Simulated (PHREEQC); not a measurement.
PHREEQC input (ion-association model, wateq4f.dat):

```
SOLUTION 1
  temp 59
  units mol/kgw
  pH 7 charge
  N(5) 0.15
  K 0.15
END
```

Output:

```
Initial solution 1.

-----------------------------Solution composition------------------------------

	Elements           Molality       Moles

	K                 1.500e-01   1.500e-01
	N(5)              1.500e-01   1.500e-01

----------------------------Description of solution----------------------------

                                       pH  =   6.505      Charge balance
                                       pe  =   4.000
                        Activity of water  =   0.995
                 Ionic strength (mol/kgw)  =   1.500e-01
                       Mass of water (kg)  =   1.000e+00
                 Total alkalinity (eq/kg)  =  -6.612e-18
                       Temperature (°C)  =  59.00
                  Electrical balance (eq)  =  -3.957e-12
 Percent error, 100*(Cat-|An|)/(Cat+|An|)  =  -0.00
                               Iterations  =   4
                                  Total H  = 1.110124e+02
                                  Total O  = 5.595622e+01

----------------------------Distribution of species----------------------------

                                               Log       Log       Log    mole V
   Species          Molality    Activity  Molality  Activity     Gamma  cm³/mol

   H+              3.912e-07   3.126e-07    -6.408    -6.505    -0.097      0.00
   OH-             3.912e-07   2.801e-07    -6.408    -6.553    -0.145     (0)
   H2O             5.551e+01   9.949e-01     1.744    -0.002     0.000     18.31
H(0)          9.863e-25
   H2              4.932e-25   5.105e-25   -24.307   -24.292     0.015     (0)
K             1.500e-01
   K+              1.500e-01   1.079e-01    -0.824    -0.967    -0.143     (0)
N(5)          1.500e-01
   NO3-            1.500e-01   1.057e-01    -0.824    -0.976    -0.152     (0)
O(0)          2.163e-34
   O2              1.081e-34   1.119e-34   -33.966   -33.951     0.015     (0)

------------------------------Saturation indices-------------------------------

  Phase               SI** log IAP   log K(332 K,   1 atm)

  H2(g)           -21.01    -24.29   -3.28  H2
  H2O(g)           -0.72     -0.00    0.72  H2O
  O2(g)           -30.89    -33.95   -3.06  O2

**For a gas, SI = log10(fugacity). Fugacity = pressure * phi / 1 atm.
  For ideal gases, phi = 1.
```

Precipitation was switched off in this run. At this temperature some constants are extrapolated from 25 °C, and those without enthalpy data are left unchanged. Rows of some solids may be left out of the saturation table. The pe isn't typed and stays at its default of 4, so the indices of metals, sulfur and redox gases mean little. Solids whose constants lack an enthalpy keep their 25 °C log K in the table.
